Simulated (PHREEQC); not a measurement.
## Nickel, zinc or cadmium bath: an equilibrium model

Dissolve 0.011 mol/kgw NiSO4 and 3.3e-05 mol/kgw LiCl at 25 °C. Closed to the air; pH follows from the charge balance.

Computed with PHREEQC (ion-association model, wateq4f.dat).

**Question.** Give the saturation index SI = log(IAP/K) of Morenosite (NiSO4:7H2O), Ni(OH)2 (Ni(OH)2), before anything precipitates. Which could form?

**Answer.** Morenosite -2.42; Ni(OH)2 -0.81. All of them are undersaturated. (pH 6.19.)
